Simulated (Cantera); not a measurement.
Cantera run:

```python
import numpy as np
import cantera as ct

gas_names = [...]  # 151 gases of nasa_gas.yaml made of C, H, N, O, Si
cond_names = """
    C(gr) C6H6(L) C7H8(L) C8H18(L),n-octa H2O(s) H2O(L) Si(cr) Si(L) SiC(b) SiO2(Lqz) SiO2(hqz) SiO2(L)
    Si2N2O(s) Si3N4(a)
""".split()


# ... load() reads the species with a 1 bar reference pressure and builds the phases ...
atoms = {
    'HMDSO': {'Si': 2, 'C': 6, 'H': 18, 'O': 1},
    'H2O': {'H': 2, 'O': 1},
    'N2': {'N': 2},
}
top_T = {'C(gr)': 4500, 'SiC(b)': 3050, 'Si2N2O(s)': 2100, 'Si3N4(a)': 2400}  # K; cautious upper limits of use, not melting points


# ... equilibrate(T, P, feed) seeds the gas with the atoms and calls Mixture.equilibrate('TP', solver="vcs", rtol=1e-11, max_steps=5000) ...
results = []
feed = {'HMDSO': 1, 'H2O': 0.58, 'N2': 6.6}  # mol
for P in [5, 21, 85, 350, 1400, 5900, 24000, 100000]:
    for T in [1525, 1575, 1625, 1675, 1725, 1775, 1825, 1875, 1925, 1975, 2025, 2075]:
        mix = equilibrate(T, P, feed)
        results.append((T, P, feed, dict(zip(mix.species_names, mix.species_moles))))

for T, P, feed, n in results:
    print(f"{T:7g} {P:10.4g}  " + (" + ".join(c for c in cond_names if n.get(c, 0) > 1e-12) or "gas only"))
```

Output:

```
   1525          5  C(gr) + SiC(b)
   1575          5  C(gr) + SiC(b)
   1625          5  C(gr) + SiC(b)
   1675          5  C(gr) + SiC(b)
   1725          5  C(gr) + SiC(b)
   1775          5  C(gr) + SiC(b)
   1825          5  C(gr) + SiC(b)
   1875          5  C(gr) + SiC(b)
   1925          5  C(gr) + SiC(b)
   1975          5  C(gr) + SiC(b)
   2025          5  C(gr) + SiC(b)
   2075          5  C(gr)
   1525         21  C(gr) + SiC(b)
   1575         21  C(gr) + SiC(b)
   1625         21  C(gr) + SiC(b)
   1675         21  C(gr) + SiC(b)
   1725         21  C(gr) + SiC(b)
   1775         21  C(gr) + SiC(b)
   1825         21  C(gr) + SiC(b)
   1875         21  C(gr) + SiC(b)
   1925         21  C(gr) + SiC(b)
   1975         21  C(gr) + SiC(b)
   2025         21  C(gr) + SiC(b)
   2075         21  C(gr) + SiC(b)
   1525         85  C(gr) + SiC(b)
   1575         85  C(gr) + SiC(b)
   1625         85  C(gr) + SiC(b)
   1675         85  C(gr) + SiC(b)
   1725         85  C(gr) + SiC(b)
   1775         85  C(gr) + SiC(b)
   1825         85  C(gr) + SiC(b)
   1875         85  C(gr) + SiC(b)
   1925         85  C(gr) + SiC(b)
   1975         85  C(gr) + SiC(b)
   2025         85  C(gr) + SiC(b)
   2075         85  C(gr) + SiC(b)
   1525        350  C(gr) + SiC(b)
   1575        350  C(gr) + SiC(b)
   1625        350  C(gr) + SiC(b)
   1675        350  C(gr) + SiC(b)
   1725        350  C(gr) + SiC(b)
   1775        350  C(gr) + SiC(b)
   1825        350  C(gr) + SiC(b)
   1875        350  C(gr) + SiC(b)
   1925        350  C(gr) + SiC(b)
   1975        350  C(gr) + SiC(b)
   2025        350  C(gr) + SiC(b)
   2075        350  C(gr) + SiC(b)
   1525       1400  C(gr) + SiC(b)
   1575       1400  C(gr) + SiC(b)
   1625       1400  C(gr) + SiC(b)
   1675       1400  C(gr) + SiC(b)
   1725       1400  C(gr) + SiC(b)
   1775       1400  C(gr) + SiC(b)
   1825       1400  C(gr) + SiC(b)
   1875       1400  C(gr) + SiC(b)
   1925       1400  C(gr) + SiC(b)
   1975       1400  C(gr) + SiC(b)
   2025       1400  C(gr) + SiC(b)
   2075       1400  C(gr) + SiC(b)
   1525       5900  C(gr) + Si2N2O(s)
   1575       5900  C(gr) + Si2N2O(s)
   1625       5900  C(gr) + SiC(b)
   1675       5900  C(gr) + SiC(b)
   1725       5900  C(gr) + SiC(b)
   1775       5900  C(gr) + SiC(b)
   1825       5900  C(gr) + SiC(b)
   1875       5900  C(gr) + SiC(b)
   1925       5900  C(gr) + SiC(b)
   1975       5900  C(gr) + SiC(b)
   2025       5900  C(gr) + SiC(b)
   2075       5900  C(gr) + SiC(b)
   1525    2.4e+04  C(gr) + Si2N2O(s)
   1575    2.4e+04  C(gr) + Si2N2O(s)
   1625    2.4e+04  C(gr) + Si2N2O(s)
   1675    2.4e+04  C(gr) + SiC(b) + Si2N2O(s)
   1725    2.4e+04  C(gr) + SiC(b)
   1775    2.4e+04  C(gr) + SiC(b)
   1825    2.4e+04  C(gr) + SiC(b)
   1875    2.4e+04  C(gr) + SiC(b)
   1925    2.4e+04  C(gr) + SiC(b)
   1975    2.4e+04  C(gr) + SiC(b)
   2025    2.4e+04  C(gr) + SiC(b)
   2075    2.4e+04  C(gr) + SiC(b)
   1525      1e+05  C(gr) + Si2N2O(s)
   1575      1e+05  C(gr) + Si2N2O(s)
   1625      1e+05  C(gr) + Si2N2O(s)
   1675      1e+05  C(gr) + Si2N2O(s)
   1725      1e+05  C(gr) + Si2N2O(s)
   1775      1e+05  C(gr) + Si2N2O(s)
   1825      1e+05  C(gr) + SiC(b)
   1875      1e+05  C(gr) + SiC(b)
   1925      1e+05  C(gr) + SiC(b)
   1975      1e+05  C(gr) + SiC(b)
   2025      1e+05  C(gr) + SiC(b)
   2075      1e+05  C(gr) + SiC(b)
```

Equilibrium computed with Cantera from the NASA thermochemical tables; the gas is ideal and each condensed phase is pure. The feed counts by its element totals alone. Mutual solubility and eutectic melting of coexisting phases are not modelled.
